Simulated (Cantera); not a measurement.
Thermodynamics of titanium nitride, carbide and oxide coatings, feed Ti(NMe2)4 + O2 + H2 + CH4

Input: 1 mol Ti(NMe2)4, 0.42 mol O2, 280 mol H2, 0.24 mol CH4, equilibrated at 0.700 bar.

Equilibrium computed with Cantera from the NASA thermochemical tables; the gas is ideal and each condensed phase is pure. Candidate condensed phases: C, C6H6, C7H8, C8H18, H2O, Ti, TiC, TiN, TiO, TiO2, Ti2O3, Ti3O5, Ti4O7; 139 gas species. The feed counts by its element totals alone. Mutual solubility and eutectic melting of coexisting phases are not modelled. TiN: taken at fixed stoichiometry. Condensed phases not in the tables: Magnéli phases beyond Ti4O7. Kinetics and transport are ignored.

At 802 °C the condensed part is TiN(s) + Ti4O7(s). At 827 °C the condensed part is C(graphite) + TiN(s) + Ti4O7(s). From 852 °C to 1027 °C the condensed part is C(graphite) + TiN(s).

```tsv
T (°C)	log p H2	log p CH4	log p N2	log p CO	log p H2O	log p NH3	log p HCN	n TiN(s)	n Ti4O7(s)	n C(graphite)
802	-0.17	-1.71	-2.40	-3.09	-4.13	-4.89	-6.11	0.729	0.0678	0
827	-0.17	-1.78	-2.42	-2.87	-4.09	-4.96	-5.95	0.858	0.0356	0.893
852	-0.17	-1.87	-2.44	-2.71	-4.07	-5.03	-5.82	1.00	0	1.91
877	-0.17	-1.96	-2.44	-2.71	-4.20	-5.08	-5.68	1.00	0	2.89
902	-0.16	-2.05	-2.44	-2.70	-4.33	-5.13	-5.55	1.00	0	3.68
927	-0.16	-2.13	-2.44	-2.70	-4.45	-5.19	-5.43	1.00	0	4.31
952	-0.16	-2.21	-2.45	-2.70	-4.57	-5.23	-5.31	1.00	0	4.81
977	-0.16	-2.28	-2.45	-2.70	-4.69	-5.28	-5.20	1.00	0	5.22
1002	-0.16	-2.36	-2.45	-2.70	-4.80	-5.33	-5.09	1.00	0	5.56
1027	-0.16	-2.43	-2.45	-2.70	-4.90	-5.37	-4.99	1.00	0	5.83
```
log p: log10 of the partial pressure in bar; n: condensed amount in mol.
